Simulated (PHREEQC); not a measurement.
PHREEQC input (ion-association model, wateq4f.dat):

```
PHASES
  Fix_H+
    H+ = H+
    -log_k 0
SOLUTION 1
  temp 25
  units mol/kgw
  pH 7 charge
  Cl 0.03
  Na 0.03
END
SELECTED_OUTPUT 1
  -reset false
  -pH true
  -pe true
  -ionic_strength true
  -water true
  -totals Cl Na Si
  -molalities H+ Cl- Na+ H4SiO4 H3SiO4- H2SiO4-2 O2 OH-
  -equilibrium_phases Chalcedony
PRINT
  -reset false
USE solution 1
EQUILIBRIUM_PHASES 1
  Fix_H+ -4 HCl 10
    -force_equality true
  Chalcedony 0 0.1
  O2(g) -0.68 10
END
# ... the last block is repeated for the other 12 points of pH, with NaOH or the acid as the point needs
```

Selected output (columns that matter, 10 of 13 rows; pH added in front):

```
pH	mu	Cl	Na	Si	m_H+	m_Cl-	m_Na+	m_H4SiO4	m_H3SiO4-	m_OH-	Chalcedony
4	0.030115	0.030115	0.03	0.00027845	0.00011442	0.030115	0.03	0.00027845	4.8806e-10	1.1852e-10	0.099722
4.5	0.030037	0.030036	0.03	0.00027846	3.6178e-05	0.030036	0.03	0.00027846	1.5431e-09	3.7474e-10	0.099722
5.5	0.030004	0.030004	0.03	0.00027847	3.6176e-06	0.030004	0.03	0.00027846	1.543e-08	3.7471e-09	0.099722
6	0.030001	0.030001	0.03	0.00027851	1.144e-06	0.030001	0.03	0.00027846	4.8794e-08	1.1849e-08	0.099721
6.5	0.030001	0.03	0.03	0.00027861	3.6176e-07	0.03	0.03	0.00027846	1.543e-07	3.7471e-08	0.099721
7.5	0.030002	0.03	0.030002	0.00028	3.6176e-08	0.03	0.030002	0.00027846	1.543e-06	3.7471e-07	0.09972
8	0.030006	0.03	0.030006	0.00028334	1.144e-08	0.03	0.030006	0.00027846	4.8795e-06	1.1849e-06	0.099717
8.5	0.03002	0.03	0.030019	0.00029389	3.6177e-09	0.03	0.030019	0.00027846	1.5431e-05	3.7472e-06	0.099706
9.5	0.030192	0.03	0.030192	0.00043286	3.6186e-10	0.03	0.030192	0.00027844	0.00015436	3.7487e-05	0.099567
10	0.030609	0.030001	0.030609	0.00076752	1.145e-10	0.030001	0.030609	0.00027841	0.00048858	0.00011866	0.099232
```

Species that the database lacks are ignored.
